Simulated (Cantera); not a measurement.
## Thermodynamics of nitride etching, feed Si₃N₄ + O₂

Input: 1 mol Si₃N₄, a varied amount of O₂, at 2.10 mbar.

Equilibrium computed with Cantera from the NASA thermochemical tables; the gas is ideal and each condensed phase is pure. Candidate condensed phases: Si, SiO₂, Si₂N₂O, Si₃N₄; 16 gas species. Mutual solubility and eutectic melting of coexisting phases are not modelled. The tables hold silica as quartz up to 1696 K and as liquid above; real silica turns to tridymite and cristobalite and melts near 1996 K. Equilibrium is a limit: real reactors are often held back by kinetics, nucleation or transport.

Question: Map the stable condensed phases over T = 700, 850, 1000, 1150, 1300, 1450, 1600, 1750, 1900 °C and n(O₂) in mol = 0.11, 0.16, 0.24, 0.34, 0.49, 0.71, 1, 1.5, 2.1, 3.1.

Answer: 
```
T in °C \ n(O₂) in mol
         0.11 0.16 0.24 0.34 0.49 0.71    1  1.5  2.1  3.1
   1900     A    A    A    A    A    A    A    B    C    C
   1750     A    A    A    A    A    A    A    B    C    C
   1600     A    A    A    A    A    A    A    B    C    C
   1450     D    D    D    D    D    D    E    B    C    C
   1300     F    F    F    F    F    F    G    G    G    C
   1150     F    F    F    F    F    F    G    G    G    C
   1000     F    F    F    F    F    F    G    G    G    C
    850     F    F    F    F    F    F    G    G    G    C
    700     F    F    F    F    F    F    G    G    G    C
```
A: Si; B: gas only; C: SiO₂; D: Si + Si₂N₂O; E: Si₂N₂O; F: Si₂N₂O + Si₃N₄; G: SiO₂ + Si₂N₂O.
